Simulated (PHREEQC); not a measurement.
Part of a PHREEQC output (ion-association model, wateq4f.dat) (species under 1e-09 mol/kgw left out):

```
Initial solution 1.

-----------------------------Solution composition------------------------------

	Elements           Molality       Moles

	F                 3.810e-02   3.810e-02
	N(-3)             3.800e-03   3.800e-03
	Si                4.500e-03   4.500e-03

----------------------------Description of solution----------------------------

                                       pH  =   2.235      Charge balance
                                       pe  =   4.000
                        Activity of water  =   1.000
                 Ionic strength (mol/kgw)  =   1.476e-02
                       Mass of water (kg)  =   1.000e+00
                 Total alkalinity (eq/kg)  =  -3.430e-02
                       Temperature (°C)  =  25.00
                  Electrical balance (eq)  =  -3.231e-11
 Percent error, 100*(Cat-|An|)/(Cat+|An|)  =  -0.00
                               Iterations  =   9
                                  Total H  = 1.110439e+02
                                  Total O  = 5.550622e+01

----------------------------Distribution of species----------------------------

                                               Log       Log       Log    mole V
   Species          Molality    Activity  Molality  Activity     Gamma  cm³/mol

   H+              6.460e-03   5.816e-03    -2.190    -2.235    -0.046      0.00
   H2O             5.551e+01   9.996e-01     1.744    -0.000     0.000     18.07
F             3.810e-02
   HF              9.344e-03   9.376e-03    -2.029    -2.028     0.001     (0)
   SiF6-2          4.499e-03   2.796e-03    -2.347    -2.554    -0.207     (0)
   F-              1.218e-03   1.075e-03    -2.914    -2.969    -0.054     (0)
   H2F2            2.283e-04   2.291e-04    -3.642    -3.640     0.001     (0)
   HF2-            4.382e-05   3.867e-05    -4.358    -4.413    -0.054     (0)
N(-3)         3.800e-03
   NH4+            3.800e-03   3.364e-03    -2.420    -2.473    -0.053     (0)
Si            4.500e-03
   SiF6-2          4.499e-03   2.796e-03    -2.347    -2.554    -0.207     (0)
   H4SiO4          1.041e-06   1.045e-06    -5.982    -5.981     0.001     (0)

------------------------------Saturation indices-------------------------------

  Phase               SI** log IAP   log K(298 K,   1 atm)

  Chalcedony       -2.43     -5.98   -3.55  SiO2
  Cristobalite     -2.39     -5.98   -3.59  SiO2
  H2(g)           -12.47    -15.62   -3.15  H2
  H2O(g)           -1.51     -0.00    1.51  H2O
  NH3(g)          -11.25     -9.48    1.77  NH3
  O2(g)           -58.25    -61.14   -2.89  O2
  Quartz           -2.00     -5.98   -3.98  SiO2
  Silicagel        -2.96     -5.98   -3.02  SiO2
  SiO2(a)          -3.27     -5.98   -2.71  SiO2

**For a gas, SI = log10(fugacity). Fugacity = pressure * phi / 1 atm.
  For ideal gases, phi = 1.
```

Q: What share of the F does its main species hold, and what mean charge does dissolved F carry?

A: SiF6-2 holds 71 % of the F; over all its species the charge per F is -0.27.

No solid was allowed to form. Species that the database lacks are ignored. SiF6-2 is the database's only silicon fluoride. Rows of some solids may be left out of the saturation table. The pe isn't typed and stays at its default of 4, so the indices of metals, sulfur and redox gases mean little.
